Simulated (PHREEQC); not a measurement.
PHREEQC input (ion-association model, wateq4f.dat):

```
SOLUTION 1
  temp 20
  units mol/kgw
  pH 7 charge
  S(-2) 0.18
  N(-3) 0.18
  Cl 0.022
  C(4) 1 CO2(g) -3.4
END
```

Output (species under 1e-12 mol/kgw left out):

```
Initial solution 1.

-----------------------------Solution composition------------------------------

	Elements           Molality       Moles

	C(4)              3.939e-04   3.939e-04  Equilibrium with CO2(g)
	Cl                2.200e-02   2.200e-02
	N(-3)             1.800e-01   1.800e-01
	S(-2)             1.800e-01   1.800e-01

----------------------------Description of solution----------------------------

                                       pH  =   7.646      Charge balance
                                       pe  =   4.000
                        Activity of water  =   0.993
                 Ionic strength (mol/kgw)  =   1.776e-01
                       Mass of water (kg)  =   1.000e+00
                 Total alkalinity (eq/kg)  =   1.580e-01
                       Total CO2 (mol/kg)  =   3.939e-04
                       Temperature (°C)  =  20.00
                  Electrical balance (eq)  =  -1.346e-13
 Percent error, 100*(Cat-|An|)/(Cat+|An|)  =  -0.00
                               Iterations  =   9
                                  Total H  = 1.119352e+02
                                  Total O  = 5.550738e+01

----------------------------Distribution of species----------------------------

                                               Log       Log       Log    mole V
   Species          Molality    Activity  Molality  Activity     Gamma  cm³/mol

   OH-             4.158e-07   2.986e-07    -6.381    -6.525    -0.144     (0)
   H+              2.811e-08   2.259e-08    -7.551    -7.646    -0.095      0.00
   H2O             5.551e+01   9.935e-01     1.744    -0.003     0.000     18.05
C(4)          3.939e-04
   HCO3-           3.773e-04   2.848e-04    -3.423    -3.545    -0.122     (0)
   CO2             1.498e-05   1.560e-05    -4.825    -4.807     0.018     (0)
   CO3-2           1.635e-06   5.311e-07    -5.786    -6.275    -0.488     (0)
Cl            2.200e-02
   Cl-             2.200e-02   1.590e-02    -1.658    -1.799    -0.141     (0)
N(-3)         1.800e-01
   NH4+            1.776e-01   1.338e-01    -0.750    -0.873    -0.123     (0)
   NH3             2.357e-03   2.357e-03    -2.628    -2.628     0.000     (0)
S(-2)         1.800e-01
   HS-             1.553e-01   1.115e-01    -0.809    -0.953    -0.144     (0)
   H2S             2.474e-02   2.577e-02    -1.607    -1.589     0.018     (0)
   S-2             1.345e-06   4.210e-07    -5.871    -6.376    -0.504     (0)

------------------------------Saturation indices-------------------------------

  Phase               SI** log IAP   log K(293 K,   1 atm)

  CO2(g)           -3.40     -4.81   -1.41  CO2
  H2(g)           -23.29    -26.42   -3.13  H2
  H2O(g)           -1.64     -0.00    1.64  H2O
  H2S(g)           -0.65     -1.59   -0.94  H2S
  NH3(g)           -4.50     -2.63    1.87  NH3
  O2(g)           -38.33    -41.19   -2.85  O2
  Sulfur           16.75      1.62  -15.12  S

**For a gas, SI = log10(fugacity). Fugacity = pressure * phi / 1 atm.
  For ideal gases, phi = 1.
```

Precipitation was switched off in this run. Species that the database lacks are ignored. The polysulfide entries of wateq4f.dat were taken out for this run. Rows of some solids may be left out of the saturation table. The pe isn't typed and stays at its default of 4, so the indices of metals, sulfur and redox gases mean little.
